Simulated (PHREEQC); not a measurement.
Predominance of S at 10 °C: total S 0.0009 mol/kgw, in an inert sodium salt; pH is set by adding NaOH or an inert acid, and the ionic strength runs from 0.10 to 0.23 mol/kgw over the map. No CO2 enters from the air. The second axis is pe, inside the stability field of water, with full redox equilibrium. Solids allowed: Mirabilite, Sulfur. Others were left out. The polysulfide entries of wateq4f.dat were taken out for this run. Each point names the form that holds most of the S.

All values are PHREEQC results (ion-association model, wateq4f.dat), not measurements.

Q: Which form predominates at each of these points? (1) pH 5, pe 12 (Eh 0.67 V); (2) pH 10, pe -8 (Eh -0.45 V); (3) pH 4, pe -2 (Eh -0.11 V); (4) pH 3, pe -1 (Eh -0.06 V); (5) pH 3, pe 4 (Eh 0.22 V); (6) pH 9, pe -7 (Eh -0.39 V).

A: (1) SO4-2; (2) HS-; (3) H2S (aq); (4) H2S (aq); (5) SO4-2; (6) HS-.

Phases and species missing from the database can't appear, and slow reactions may keep a real system off this map. Constants without temperature data keep their 25 °C values here.
